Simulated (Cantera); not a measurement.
## Silicon carbide growth: (CH₃)₂SiCl₂ + CH₄ + H₂

Feed: 1 mol (CH₃)₂SiCl₂, 0.012 mol CH₄, 400 mol H₂.

Equilibrium computed with Cantera from the NASA thermochemical tables; the gas is ideal and each condensed phase is pure. Candidate condensed phases: C, C₆H₆, C₇H₈, C₈H₁₈, Si, SiC; 109 gas species. The feed counts by its element totals alone. The tables' values for SiCl₃ are old estimates. Kinetics and transport are ignored.

Stable condensed phases:

```
T in K \ P in Pa
            100    320   1000   3200  10000  32000 100000
   1323       A      A      A      A      A      A      B
   1298       A      A      A      A      A      B      B
   1273       A      A      A      A      A      B      B
   1248       A      A      A      A      A      B      B
   1223       A      A      A      A      A      B      B
   1198       A      A      A      A      A      B      B
   1173       A      A      A      A      A      B      B
   1148       A      A      A      A      A      B      B
   1123       A      A      A      A      B      B      B
   1098       A      A      A      A      B      B      B
   1073       A      A      A      A      B      B      B
```

A: C + SiC; B: SiC.
